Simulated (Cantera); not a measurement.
Source: NASA polynomial tables (part measured, part estimated), evaluated in Cantera. Values are per mole of reaction as written; species without (g) are pure solids or liquids, kept so even where they would boil at 1 bar. TiO: taken at fixed stoichiometry.

Question: Between 300 and 1750 K, where is each reaction favourable under standard conditions?
- 2 Ti4O7 ⇌ 3 O2(g) + 8 TiO

Answer: 
- 2 Ti4O7 ⇌ 3 O2(g) + 8 TiO: ΔG° is 2319 kJ at 300 K and 1626 kJ at 1750 K; it stays positive (K < 1). ΔH° is 2500 kJ and ΔS° 499 J/K at 1750 K.
